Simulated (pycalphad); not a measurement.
All values are pycalphad results on the COST 507 light-alloy database (1999) (1 atm), not direct measurements. The database dates from 1999; later assessments differ in places, in temperatures and in the compounds included. Amounts are mole fractions of atoms.

Question: Give the equilibrium state of Al-1.108Si-1.174C (wt.%) at 727 °C.

Answer: liquid, fraction 0.939, with 1.2 Si, <0.01 C wt.%; AL4C3, fraction 0.061, with 0.04 Si, 25.0 C wt.%.

Question: Give the equilibrium state of Al-1.108Si-1.174C (wt.%) at 527 °C.

Answer: fcc, fraction 0.941, with 0.68 Si, <0.01 C wt.%; AL8SIC7, fraction 0.045, with 8.6 Si, 25.6 C wt.%; AL4SIC4, fraction 0.014, with 15.3 Si, 26.1 C wt.%.

Database names, with the compositions (at.%) that they take in these runs: AL4C3: Al 57 C 43; AL8SIC7: Al 50 C 44 Si 6; AL4SIC4: Al 44 C 44 Si 11.
